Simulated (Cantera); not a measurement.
Ignition delay

Mixture: C2H4 : O2 : N2 = 1 : 3.33 : 12.5 (molar parts), equivalence ratio 0.90, at 4.93 atm, adiabatic and at constant pressure. Ignition delay is the time to a rise of 400 K.

Model: GRI-Mech 3.0 (53 species, 325 reactions), integrated in Cantera. GRI-Mech 3.0 was tuned for natural gas; its chemistry of ethylene as a main component is partial and can be far from experiment.

| T0 (K) | delay (ms) |
|---|---|
| 1125 | 5.72 |
| 1225 | 0.397 |
| 1325 | 0.0468 |
| 1425 | 0.0146 |
| 1525 | 0.00768 |
| 1625 | 0.00489 |

```
Property                                                 Value
--------------------------------------------------  ----------
apparent activation energy between 1425 and 1625 K  110 kJ/mol
```
